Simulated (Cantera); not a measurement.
Input: 1 mol SiC, 2.8 mol CO2, 930 mol N2, equilibrated at 1598 K and 0.140 bar.

Equilibrium computed with Cantera from the NASA thermochemical tables; the gas is ideal and each condensed phase is pure. Candidate condensed phases: C, Si, SiC, SiO2, Si2N2O, Si3N4; 34 gas species. The tables hold silica as quartz up to 1696 K and as liquid above; real silica turns to tridymite and cristobalite and melts near 1996 K. The numbers say what is thermodynamically allowed, not how fast it happens.

Task: What is the equilibrium state?

Result: 
```json
{
  "x(N2)": "0.996",
  "x(CO)": "0.00407",
  "x(SiO)": "0.000215",
  "x(CO2)": "1.10e-6",
  "n(SiO2(β-quartz))": "0.799 mol",
  "gas_amount": "934.0 mol",
  "log10 activity of C(graphite) (absent)": "-3.21",
  "log10 activity of Si(s) (absent)": "-3.92"
}
```
